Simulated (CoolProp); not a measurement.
A simple Rankine cycle with isopentane: condensing at 322.15 K, boiler at 1.38 MPa, turbine inlet 420.7 K, turbine efficiency 0.8, pump efficiency 0.7, no recuperator. Each further row changes one setting.

The numbers come from the reference Helmholtz-energy equation of state, Lemmon 2006 in CoolProp. It is a short technical equation, of lower accuracy than the large ones.

```tsv
case	thermal efficiency (%)	net work (kJ/kg)	heat in (kJ/kg)	turbine exit temperature (K)	volume ratio over the turbine
as stated	12.1	59.3	490	376.0	7.72
turbine inlet 440.7 K	11.9	64.1	541	…	7.44
condensing temperature 314.15 K	…	67.1	509	…	9.81
boiler pressure 0.966 MPa	10.2	51.5	505	386.9	5.04
turbine efficiency 0.7	10.5	51.5	490	379.7	7.81
```

Question: Some entries are withheld; supply them.

Answer: 
- turbine inlet 440.7 K, turbine exit temperature (K): 397.9
- condensing temperature 314.15 K, thermal efficiency (%): 13.2
- condensing temperature 314.15 K, turbine exit temperature (K): 371.4
